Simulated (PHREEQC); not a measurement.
PHREEQC input (ion-association model, wateq4f.dat):

```
SOLUTION 1
  temp 5
  units mmol/kgw
  pH 7 charge
  F 11.9
  Si 1.6
  N(5) 27
END
```

Output (species under 1e-10 mol/kgw left out):

```
Initial solution 1.

-----------------------------Solution composition------------------------------

	Elements           Molality       Moles

	F                 1.190e-02   1.190e-02
	N(5)              2.700e-02   2.700e-02
	Si                1.600e-03   1.600e-03

----------------------------Description of solution----------------------------

                                       pH  =   1.580      Charge balance
                                       pe  =   4.000
                        Activity of water  =   0.999
                 Ionic strength (mol/kgw)  =   3.154e-02
                       Mass of water (kg)  =   1.000e+00
                 Total alkalinity (eq/kg)  =  -3.890e-02
                       Temperature (°C)  =   5.00
                  Electrical balance (eq)  =   5.495e-16
 Percent error, 100*(Cat-|An|)/(Cat+|An|)  =   0.00
                               Iterations  =  11
                                  Total H  = 1.110459e+02
                                  Total O  = 5.558772e+01

----------------------------Distribution of species----------------------------

                                               Log       Log       Log    mole V
   Species          Molality    Activity  Molality  Activity     Gamma  cm³/mol

   H+              3.007e-02   2.633e-02    -1.522    -1.580    -0.058      0.00
   H2O             5.551e+01   9.990e-01     1.744    -0.000     0.000     18.02
F             1.190e-02
   HF              2.853e-03   2.874e-03    -2.545    -2.542     0.003     (0)
   SiF6-2          1.473e-03   7.867e-04    -2.832    -3.104    -0.272     (0)
   F-              1.215e-04   1.027e-04    -3.916    -3.989    -0.073     (0)
   H2F2            4.252e-05   4.283e-05    -4.371    -4.368     0.003     (0)
   HF2-            1.088e-06   9.194e-07    -5.963    -6.036    -0.073     (0)
N(5)          2.700e-02
   NO3-            2.700e-02   2.273e-02    -1.569    -1.643    -0.075     (0)
Si            1.600e-03
   SiF6-2          1.473e-03   7.867e-04    -2.832    -3.104    -0.272     (0)
   H4SiO4          1.269e-04   1.278e-04    -3.896    -3.893     0.003     (0)

------------------------------Saturation indices-------------------------------

  Phase               SI** log IAP   log K(278 K,   1 atm)

  Chalcedony       -0.09     -3.89   -3.80  SiO2
  Cristobalite     -0.02     -3.89   -3.88  SiO2
  H2(g)           -11.16    -14.22   -3.06  H2
  H2O(g)           -2.07     -0.00    2.06  H2O
  O2(g)           -68.15    -70.87   -2.71  O2
  Quartz            0.40     -3.89   -4.30  SiO2
  Silicagel        -0.64     -3.89   -3.25  SiO2
  SiO2(a)          -1.00     -3.89   -2.89  SiO2

**For a gas, SI = log10(fugacity). Fugacity = pressure * phi / 1 atm.
  For ideal gases, phi = 1.
```

No solid was allowed to form. The solution is supersaturated, for example in Quartz (slow to form), so a real one may precipitate; this is no full list. At this temperature some constants are extrapolated from 25 °C, and those without enthalpy data are left unchanged. SiF6-2 is the database's only silicon fluoride. Rows of some solids may be left out of the saturation table. The pe isn't typed and stays at its default of 4, so the indices of metals, sulfur and redox gases mean little. Solids whose constants lack an enthalpy keep their 25 °C log K in the table.
